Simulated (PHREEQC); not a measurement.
Synthetic water in mg/kgw, 25 °C, pH 6.84:

| constituent | mg/kgw |
|---|---|
| Na | 7980 |
| K | 1030 |
| Ca | 1540 |
| Mg | 230 |
| Cl | 15700 |
| S(6) as SO4 | 1580 |
| Alkalinity as HCO3 | 92.2 |
| Ba | 2.75 |
| Si as SiO2 | 3.2 |
| Sr | 38.6 |
| Br | 22.5 |

Valence states are taken as typed.

Equilibrium calculation in PHREEQC: Pitzer model, pitzer.dat.

No solid was allowed to form.

### Question
Predict the activity of water, osmotic coefficient.

### Answer
activity of water 0.986; osmotic coefficient 0.902.

### Question
In which forms is C present?

### Answer
HCO3- 83 %, CO2 17 % of the C.

Saturation is exceeded, for instance for Barite; the values hold only as long as no solid forms.
